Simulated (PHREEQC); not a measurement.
PHREEQC input (ion-association model, wateq4f.dat):

```
SOLUTION 1
  temp 25
  units mol/kgw
  pH 7 charge
  F 0.59561
  Cs 0.00011
  Si 0.099
  N(-3) 0.198
  C(4) 1 CO2(g) -3.4
END
```

Output:

```
Initial solution 1.

-----------------------------Solution composition------------------------------

	Elements           Molality       Moles

	C(4)              1.266e-05   1.266e-05  Equilibrium with CO2(g)
	Cs                1.100e-04   1.100e-04
	F                 5.956e-01   5.956e-01
	N(-3)             1.980e-01   1.980e-01
	Si                9.900e-02   9.900e-02

----------------------------Description of solution----------------------------

                                       pH  =   2.992      Charge balance
                                       pe  =   4.000
                        Activity of water  =   0.995
                 Ionic strength (mol/kgw)  =   2.978e-01
                       Mass of water (kg)  =   1.000e+00
                 Total alkalinity (eq/kg)  =  -3.975e-01
                       Total CO2 (mol/kg)  =   1.266e-05
                       Temperature (°C)  =  25.00
                  Electrical balance (eq)  =  -4.811e-10
 Percent error, 100*(Cat-|An|)/(Cat+|An|)  =  -0.00
                               Iterations  =  15
                                  Total H  = 1.118105e+02
                                  Total O  = 5.550854e+01

----------------------------Distribution of species----------------------------

                                               Log       Log       Log    mole V
   Species          Molality    Activity  Molality  Activity     Gamma  cm³/mol

   H+              1.301e-03   1.018e-03    -2.886    -2.992    -0.107      0.00
   OH-             1.450e-11   9.781e-12   -10.839   -11.010    -0.171     (0)
   H2O             5.551e+01   9.948e-01     1.744    -0.002     0.000     18.07
C(4)          1.266e-05
   CO2             1.266e-05   1.355e-05    -4.898    -4.868     0.030     (0)
   HCO3-           8.157e-09   5.890e-09    -8.088    -8.230    -0.141     (0)
   CO3-2           9.980e-16   2.713e-16   -15.001   -15.567    -0.566     (0)
Cs            1.100e-04
   Cs+             1.100e-04   8.070e-05    -3.959    -4.093    -0.134     (0)
F             5.956e-01
   SiF6-2          9.843e-02   2.547e-02    -1.007    -1.594    -0.587     (0)
   F-              2.534e-03   1.709e-03    -2.596    -2.767    -0.171     (0)
   HF              2.437e-03   2.610e-03    -2.613    -2.583     0.030     (0)
   HF2-            2.538e-05   1.712e-05    -4.596    -4.767    -0.171     (0)
   H2F2            1.658e-05   1.775e-05    -4.780    -4.751     0.030     (0)
H(0)          1.371e-17
   H2              6.853e-18   7.340e-18   -17.164   -17.134     0.030     (0)
N(-3)         1.980e-01
   NH4+            1.980e-01   1.453e-01    -0.703    -0.838    -0.134     (0)
   NH3             8.130e-08   8.130e-08    -7.090    -7.090     0.000     (0)
O(0)          0.000e+00
   O2              0.000e+00   0.000e+00   -58.146   -58.116     0.030     (0)
Si            9.900e-02
   SiF6-2          9.843e-02   2.547e-02    -1.007    -1.594    -0.587     (0)
   H4SiO4          5.742e-04   6.149e-04    -3.241    -3.211     0.030     (0)
   H3SiO4-         1.293e-10   8.905e-11    -9.888   -10.050    -0.162     (0)
   H2SiO4-2        2.189e-20   5.949e-21   -19.660   -20.226    -0.566     (0)

------------------------------Saturation indices-------------------------------

  Phase               SI** log IAP   log K(298 K,   1 atm)

  Chalcedony        0.34     -3.21   -3.55  SiO2
  CO2(g)           -3.40     -4.87   -1.47  CO2
  Cristobalite      0.38     -3.21   -3.59  SiO2
  H2(g)           -13.98    -17.13   -3.15  H2
  H2O(g)           -1.51     -0.00    1.51  H2O
  NH3(g)           -8.86     -7.09    1.77  NH3
  O2(g)           -55.22    -58.12   -2.89  O2
  Quartz            0.77     -3.21   -3.98  SiO2
  Silicagel        -0.19     -3.21   -3.02  SiO2
  SiO2(a)          -0.49     -3.21   -2.71  SiO2

**For a gas, SI = log10(fugacity). Fugacity = pressure * phi / 1 atm.
  For ideal gases, phi = 1.
```

No solid was allowed to form. Saturation is exceeded, for instance for Quartz (slow to form), Chalcedony (slow to form); the values hold only as long as no solid forms. SiF6-2 is the database's only silicon fluoride. Rows of some solids may be left out of the saturation table. The pe isn't typed and stays at its default of 4, so the indices of metals, sulfur and redox gases mean little.
